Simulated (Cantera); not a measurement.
Input (Python, Cantera) and output of one run.

```python
import numpy as np
import cantera as ct

gas_names = """
    HI N2 NH3 PbI2
""".split()
cond_names = """
    Pb(cr) Pb(L) PbI2(s) PbI2(L)
""".split()


# ... load() reads the species with a 1 bar reference pressure and builds the phases ...
species = {s.name: s for s in load("nasa_gas.yaml", gas_names) + load("nasa_condensed.yaml", cond_names)}
# Each term lists the table entries of one substance; the one whose range holds T is used.
reactions = {
    '3 Pb + 6 HI(g) + N2(g) = 2 NH3(g) + 3 PbI2':
        [(-3, ['Pb(cr)', 'Pb(L)']), (-6, ['HI']), (-1, ['N2']), (2, ['NH3']), (3, ['PbI2(s)', 'PbI2(L)'])],
    '3 Pb + N2(g) + 6 HI(g) = 3 PbI2(g) + 2 NH3(g)':
        [(-3, ['Pb(cr)', 'Pb(L)']), (-1, ['N2']), (-6, ['HI']), (3, ['PbI2']), (2, ['NH3'])],
}


def pick(names, T):
    return next(species[n] for n in names if species[n].thermo.min_temp <= T <= species[n].thermo.max_temp)


results = []
for label, terms in reactions.items():
    print(label)
    print("     T/K   dH/kJ  dS/(J/K)   dG/kJ   log10 K")
    for T in [1048, 1098, 1148, 1198, 1248, 1298, 1348]:
        used = [(nu, pick(names, T)) for nu, names in terms]
        dH = sum(nu * s.thermo.h(T) for nu, s in used) / 1e6
        dS = sum(nu * s.thermo.s(T) for nu, s in used) / 1e3
        dG = dH - T * dS / 1e3
        logK = -dG * 1e6 / (ct.gas_constant * T * np.log(10))
        results.append((label, T, dH, dS, dG, logK, [s.name for _, s in used]))
        print(f"{T:8g} {dH:8.1f} {dS:8.1f} {dG:8.1f} {logK:8.2f}")
```

It prints:

```
3 Pb + 6 HI(g) + N2(g) = 2 NH3(g) + 3 PbI2
     T/K   dH/kJ  dS/(J/K)   dG/kJ   log10 K
    1048   -665.5   -561.8    -76.8     3.83
    1098   -659.5   -556.2    -48.8     2.32
    1148   -653.5   -550.8    -21.1     0.96
    1198   -647.4   -545.6      6.3    -0.27
    1248   -641.3   -540.7     33.4    -1.40
    1298   -635.2   -535.9     60.4    -2.43
    1348   -629.0   -531.2     87.0    -3.37
3 Pb + N2(g) + 6 HI(g) = 3 PbI2(g) + 2 NH3(g)
     T/K   dH/kJ  dS/(J/K)   dG/kJ   log10 K
    1048   -301.1   -231.6    -58.4     2.91
    1098   -302.7   -233.1    -46.8     2.23
    1148   -304.3   -234.4    -35.1     1.60
    1198   -305.8   -235.7    -23.4     1.02
    1248   -307.2   -236.9    -11.6     0.48
    1298   -308.7   -238.0      0.3    -0.01
    1348   -310.1   -239.1     12.3    -0.47
```

Source: NASA polynomial tables (part measured, part estimated), evaluated in Cantera. Condensed species are held in their standard states even where they would react or evaporate.
